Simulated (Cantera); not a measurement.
Source: NASA polynomial tables (part measured, part estimated), evaluated in Cantera. Values are per mole of reaction as written; species without (g) are pure solids or liquids, kept so even where they would boil at 1 bar.

Problem. Between 350 and 550 K, where is each reaction favourable under standard conditions?
- Ti + TiCl4(g) → 2 TiCl2
- TiCl3 → TiCl2 + Cl(g)
- 4 TiCl3(g) → 3 TiCl4 + Ti

Solution. 
- Ti + TiCl4(g) → 2 TiCl2: ΔG° is -194 kJ at 350 K and -153 kJ at 550 K; it stays negative (K > 1). ΔH° is -263 kJ and ΔS° -198 J/K at 550 K.
- TiCl3 → TiCl2 + Cl(g): ΔG° is 288 kJ at 350 K and 266 kJ at 550 K; it stays positive (K < 1). ΔH° is 327 kJ and ΔS° 111 J/K at 550 K.
- 4 TiCl3(g) → 3 TiCl4 + Ti: ΔG° is -88 kJ at 350 K and -5 kJ at 550 K; it stays negative (K > 1). ΔH° is -217 kJ and ΔS° -387 J/K at 550 K.
